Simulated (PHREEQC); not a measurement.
A made-up water analysis in mmol/kgw, 20 °C, pH 3.67, pe 9.2:

```json
[
 {"constituent": "Na", "mmol/kgw": "27.9"},
 {"constituent": "K", "mmol/kgw": "0.00212"},
 {"constituent": "Ca", "mmol/kgw": "1.77"},
 {"constituent": "Mg", "mmol/kgw": "8.36"},
 {"constituent": "Cl", "mmol/kgw": "9.8"},
 {"constituent": "S(6)", "mmol/kgw": "24.8"},
 {"constituent": "Si", "mmol/kgw": "0.606"},
 {"constituent": "Fe(3)", "mmol/kgw": "5.42"},
 {"constituent": "Li", "mmol/kgw": "0.357"},
 {"constituent": "Ba", "mmol/kgw": "0.02"}
]
```

Valence states are taken as typed.

Computed with PHREEQC (ion-association model, wateq4f.dat).

Precipitation was switched off in this run.

Estimate the ionic strength, charge-balance error.

ionic strength 0.0771 mol/kgw; charge-balance error 1.6 %.

In which forms is S present?

SO4-2 71 %, MgSO4 13 %, FeSO4+ 7.0 %, NaSO4- 3.8 %, CaSO4 2.6 %, Fe(SO4)2- 2.2 % of the S.

Examples of supersaturated solids here: Barite, Jarosite-Na. Others may be too.
